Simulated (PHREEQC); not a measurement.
## Brine

A solution holds 1.2 mol MgSO4, 0.062 mol Na2B4O7 and 0.074 mol MgCl2 per kg of water, at 20 °C. Closed to the air; pH follows from the charge balance.

Model: Pitzer model, pitzer.dat, run in PHREEQC.

Question: Give the saturation index SI = log(IAP/K) of Thenardite (Na2SO4), Kieserite (MgSO4:H2O), before anything precipitates. Which could form?

Answer: Thenardite -3.55; Kieserite -2.21. All of them are undersaturated. (pH 8.03.)

In brines, pH and single-ion activities rest on the MacInnes convention.

A positive SI says that a solid can form, not how fast.
